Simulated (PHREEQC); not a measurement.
PHREEQC input (ion-association model, phreeqc.dat):

```
SOLUTION 1
  temp 25
  units mol/kgw
  pH 7 charge
  Li 0.029
  Si 0.00093
  Na 0.00212
  C(4) 0.00013
END
```

Output (species under 1e-08 mol/kgw left out):

```
Initial solution 1.

-----------------------------Solution composition------------------------------

	Elements           Molality       Moles

	C(4)              1.300e-04   1.300e-04
	Li                2.900e-02   2.900e-02
	Na                2.120e-03   2.120e-03
	Si                9.300e-04   9.300e-04

----------------------------Description of solution----------------------------

                                       pH  =  12.393      Charge balance
                                       pe  =   4.000
    Specific Conductance (µS/cm,  25°C)  = 6354
                        Density (g/cm³)  =   0.99803
                               Volume (L)  =   1.00283
                        Activity of water  =   0.999
                 Ionic strength (mol/kgw)  =   3.144e-02
                       Mass of water (kg)  =   1.000e+00
                 Total alkalinity (eq/kg)  =   3.112e-02
                       Total CO2 (mol/kg)  =   1.300e-04
                       Temperature (°C)  =  25.00
                  Electrical balance (eq)  =  -4.163e-17
 Percent error, 100*(Cat-|An|)/(Cat+|An|)  =  -0.00
                               Iterations  =  11
                                  Total H  = 1.110448e+02
                                  Total O  = 5.554006e+01

----------------------------Distribution of species----------------------------

                                               Log       Log       Log    mole V
   Species          Molality    Activity  Molality  Activity     Gamma  cm³/mol

   OH-             2.974e-02   2.501e-02    -1.527    -1.602    -0.075     -3.94
   H2O             5.551e+01   9.989e-01     1.744    -0.000     0.000     18.07
C(4)          1.300e-04
   CO3-2           1.267e-04   6.721e-05    -3.897    -4.173    -0.275     -4.71
   NaCO3-          2.659e-06   2.253e-06    -5.575    -5.647    -0.072     -0.75
   HCO3-           6.788e-07   5.793e-07    -6.168    -6.237    -0.069     24.89
Li            2.900e-02
   Li+             2.900e-02   2.485e-02    -1.538    -1.605    -0.067     -1.27
Na            2.120e-03
   Na+             2.117e-03   1.800e-03    -2.674    -2.745    -0.070     -1.27
   NaCO3-          2.659e-06   2.253e-06    -5.575    -5.647    -0.072     -0.75
Si            9.300e-04
   H3SiO4-         7.322e-04   6.184e-04    -3.135    -3.209    -0.073     28.11
   H2SiO4-2        1.961e-04   1.041e-04    -3.707    -3.983    -0.275     (0)
   H4SiO4          1.683e-06   1.695e-06    -5.774    -5.771     0.003     52.08

------------------------------Saturation indices-------------------------------

  Phase               SI** log IAP   log K(298 K,   1 atm)

  Chalcedony       -2.22     -5.77   -3.55  SiO2
  CO2(g)          -10.81    -12.28   -1.47  CO2
  H2(g)           -32.84    -35.94   -3.10  H2
  H2O(g)           -1.50     -0.00    1.50  H2O
  O2(g)           -17.62    -20.51   -2.89  O2
  Quartz           -1.79     -5.77   -3.98  SiO2
  SiO2(a)          -3.06     -5.77   -2.71  SiO2

**For a gas, SI = log10(fugacity). Fugacity = pressure * phi / 1 atm.
  For ideal gases, phi = 1.
```

This is a speciation only: nothing precipitates in the calculation. Complexes and solids missing from the database can't appear. Rows of some solids may be left out of the saturation table. The pe isn't typed and stays at its default of 4, so the indices of metals, sulfur and redox gases mean little.
